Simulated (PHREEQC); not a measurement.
Solution (45 °C): 0.0098 mol Pb(NO3)2 and 0.021 mol Na2SO4 per kg of water. Closed to the air; pH follows from the charge balance.

Equilibrium calculation in PHREEQC: ion-association model, phreeqc.dat.

**Question.** Give the saturation index SI = log(IAP/K) of Anglesite (PbSO4), Pb(OH)2 (Pb(OH)2), before anything precipitates. Which could form?

**Answer.** Anglesite +2.65; Pb(OH)2 +0.38. Supersaturated: Anglesite, Pb(OH)2. (pH 5.34.)

Constants without temperature data keep their 25 °C values here.
